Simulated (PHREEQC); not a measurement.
Predominance of Mn at 25 °C: total Mn 1e-05 mol/kgw, in an inert sodium salt; pH is set by adding NaOH or an inert acid, and the ionic strength runs from 0.0011 to 0.53 mol/kgw over the map. No CO2 enters from the air. The second axis is log10 of total C(4) in mol/kgw; Mn is present as Mn(2), closed to oxygen. The run lets Rhodochrosite, Pyrochroite precipitate or redissolve, and no other solid.  Each point names the form that holds most of the Mn.

Equilibrium calculation in PHREEQC: ion-association model, wateq4f.dat.

```
log total C(4) | pH from 1 to 13 in steps of 0.75
    -1 | 1  1  1  1  1  1  1  4  2  2  2  2  2  2  2  3  3
  -1.5 | 1  1  1  1  1  1  1  1  2  2  2  2  2  2  2  3  3
    -2 | 1  1  1  1  1  1  1  1  1  2  2  2  2  2  2  3  3
  -2.5 | 1  1  1  1  1  1  1  1  1  2  2  2  2  2  2  3  3
    -3 | 1  1  1  1  1  1  1  1  1  2  2  2  2  2  2  3  3
  -3.5 | 1  1  1  1  1  1  1  1  1  1  2  2  2  2  3  3  3
    -4 | 1  1  1  1  1  1  1  1  1  1  1  2  2  2  3  3  3
  -4.5 | 1  1  1  1  1  1  1  1  1  1  1  2  2  2  3  3  3
    -5 | 1  1  1  1  1  1  1  1  1  1  1  1  1  3  3  3  3
  -5.5 | 1  1  1  1  1  1  1  1  1  1  1  1  1  3  3  3  3
    -6 | 1  1  1  1  1  1  1  1  1  1  1  1  1  3  3  3  3
  -6.5 | 1  1  1  1  1  1  1  1  1  1  1  1  1  3  3  3  3
    -7 | 1  1  1  1  1  1  1  1  1  1  1  1  1  3  3  3  3
```

Key: 1 = Mn+2, 2 = Rhodochrosite (solid), 3 = Pyrochroite (solid), 4 = MnHCO3+.

Phases and species missing from the database can't appear, and slow reactions may keep a real system off this map.
